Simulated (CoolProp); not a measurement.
The fluid at 289.49 K and 0.0259 MPa flows at 0.16 m/s in a round tube of 10 mm bore and 45 µm roughness, fully developed (64/Re and Nu = 3.66 if laminar; Colebrook and Gnielinski if turbulent). The same conditions are run with several fluids, on thermodynamics alone (safety and materials aside).

Computed with CoolProp (reference Helmholtz-energy equation of state of each fluid (R123: Younglove 1994; R407C: Lemmon 2003; R236FA: Pan 2012; R245fa: Akasaka 2015; CHF3 (R23): Penoncello 2003)). Blends and air are pseudo-pure fits.

| fluid | Reynolds number | Darcy friction factor | pressure drop (Pa/m) | heat-transfer coefficient (W/(m² K)) | mass flow (kg/h) |
|---|---|---|---|---|---|
| R123 | 255 | 0.251 | 0.535 | 3.18 | (withheld) |
| R407C | 126 | 0.510 | (withheld) | 4.58 | (withheld) |
| R236FA | 247 | 0.259 | (withheld) | (withheld) | 0.0747 |
| R245fa | (withheld) | 0.314 | 0.587 | 5.47 | (withheld) |
| CHF3 (R23) | 83.3 | 0.768 | 0.742 | 4.77 | 0.0342 |

Question: Complete the blanks.

Answer: 
- R123, mass flow (kg/h): 0.0754
- R407C, pressure drop (Pa/m): 0.608
- R407C, mass flow (kg/h): 0.0422
- R236FA, pressure drop (Pa/m): 0.546
- R236FA, heat-transfer coefficient (W/(m² K)): 4.37
- R245fa, Reynolds number: 204
- R245fa, mass flow (kg/h): 0.0659

Transport values come from each fluid's own correlations; those of R236FA, R245fa are estimates that may be off by 10 % or more.
